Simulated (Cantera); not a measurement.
Source: NASA polynomial tables (part measured, part estimated), evaluated in Cantera. Values are per mole of reaction as written; species without (g) are pure solids or liquids, kept so even where they would boil at 1 bar. VN, VO: taken at fixed stoichiometry.

N2O(g) + V2O3 ⇌ 2 V + 2 NO2(g), with ΔH° = 1205.5 kJ and ΔS° = 219.9 J/K at 300 K.

Problem. How far is the shortcut ΔG° ≈ ΔH°(300 K) − T·ΔS°(300 K) from the full temperature-dependent value at 1000, 1100, 1200, 1300, 1400, 1500, 1600, 1700 K?

Solution. 
```csv
T (K),shortcut (kJ),full (kJ),difference (kJ),difference in log10 K
1000,985.6,998.8,-13.2,0.69
1100,963.6,980.1,-16.5,0.78
1200,941.7,961.7,-20.1,0.87
1300,919.7,943.6,-23.9,0.96
1400,897.7,925.6,-28.0,1.04
1500,875.7,907.9,-32.2,1.12
1600,853.7,890.4,-36.7,1.20
1700,831.7,873.0,-41.3,1.27
```
The shortcut ignores the heat-capacity change of the reaction.
